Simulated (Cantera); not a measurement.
**Ignition delay**

Mixture: C₂H₄ : O₂ : N₂ = 1 : 1.76 : 6.64 (molar parts), at 0.681 atm, adiabatic and at constant pressure. Ignition delay is the time to a rise of 400 K.

Computed with Cantera and GRI-Mech 3.0 (53 species, 325 reactions). GRI-Mech 3.0 was tuned for natural gas; its chemistry of ethylene as a main component is partial and can be far from experiment.

```
T0 (K)  delay (ms)
------  ----------
1100          8.16
1175         0.934
1250         0.223
1325         0.105
1400        0.0639
1475        0.0440
```

```json
{
  "apparent activation energy between 1325 and 1475 K": "94 kJ/mol"
}
```
